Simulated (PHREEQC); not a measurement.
PHREEQC input (ion-association model, wateq4f.dat):

```
SOLUTION_SPECIES
  PO4-3 + 3H+ = H3PO4  # constants of phreeqc.dat
    -log_k 21.721
    -delta_h -10.1 kJ
SOLUTION 1
  temp 25
  units mol/kgw
  pH 7 charge
  F 0.1522
  N(-3) 0.0011
  Si 0.0011
  P 0.0009
END
```

Output (species under 1e-08 mol/kgw left out):

```
Initial solution 1.

-----------------------------Solution composition------------------------------

	Elements           Molality       Moles

	F                 1.522e-01   1.522e-01
	N(-3)             1.100e-03   1.100e-03
	P                 9.000e-04   9.000e-04
	Si                1.100e-03   1.100e-03

----------------------------Description of solution----------------------------

                                       pH  =   2.007      Charge balance
                                       pe  =   4.000
                        Activity of water  =   0.998
                 Ionic strength (mol/kgw)  =   1.307e-02
                       Mass of water (kg)  =   1.000e+00
                 Total alkalinity (eq/kg)  =  -1.520e-01
                       Temperature (°C)  =  25.00
                  Electrical balance (eq)  =  -5.664e-16
 Percent error, 100*(Cat-|An|)/(Cat+|An|)  =  -0.00
                               Iterations  =  18
                                  Total H  = 1.111662e+02
                                  Total O  = 5.550982e+01

----------------------------Distribution of species----------------------------

                                               Log       Log       Log    mole V
   Species          Molality    Activity  Molality  Activity     Gamma  cm³/mol

   H+              1.087e-02   9.832e-03    -1.964    -2.007    -0.044      0.00
   H2O             5.551e+01   9.977e-01     1.744    -0.001     0.000     18.07
F             1.522e-01
   HF              9.075e-02   9.102e-02    -1.042    -1.041     0.001     (0)
   H2F2            2.152e-02   2.159e-02    -1.667    -1.666     0.001     (0)
   F-              6.950e-03   6.172e-03    -2.158    -2.210    -0.052     (0)
   HF2-            2.427e-03   2.156e-03    -2.615    -2.666    -0.052     (0)
   SiF6-2          1.100e-03   6.999e-04    -2.959    -3.155    -0.196     (0)
N(-3)         1.100e-03
   NH4+            1.100e-03   9.796e-04    -2.959    -3.009    -0.050     (0)
P             9.000e-04
   H3PO4           5.071e-04   5.087e-04    -3.295    -3.294     0.001     (0)
   H2PO4-          3.929e-04   3.514e-04    -3.406    -3.454    -0.048     (0)
Si            1.100e-03
   SiF6-2          1.100e-03   6.999e-04    -2.959    -3.155    -0.196     (0)

------------------------------Saturation indices-------------------------------

  Phase               SI** log IAP   log K(298 K,   1 atm)

  Chalcedony       -8.50    -12.05   -3.55  SiO2
  Cristobalite     -8.46    -12.05   -3.59  SiO2
  H2(g)           -12.01    -15.16   -3.15  H2
  H2O(g)           -1.51     -0.00    1.51  H2O
  NH3(g)          -12.02    -10.25    1.77  NH3
  O2(g)           -59.16    -62.05   -2.89  O2
  Quartz           -8.07    -12.05   -3.98  SiO2
  Silicagel        -9.03    -12.05   -3.02  SiO2
  SiO2(a)          -9.34    -12.05   -2.71  SiO2

**For a gas, SI = log10(fugacity). Fugacity = pressure * phi / 1 atm.
  For ideal gases, phi = 1.
```

Precipitation was switched off in this run. wateq4f.dat counts part of the HF as a dimer, H2F2, which phreeqc.dat doesn't know; its constant is uncertain. H3PO4, which wateq4f.dat lacks, is added to it with the constant of phreeqc.dat. SiF6-2 is the database's only silicon fluoride. Rows of some solids may be left out of the saturation table. The pe isn't typed and stays at its default of 4, so the indices of metals, sulfur and redox gases mean little.
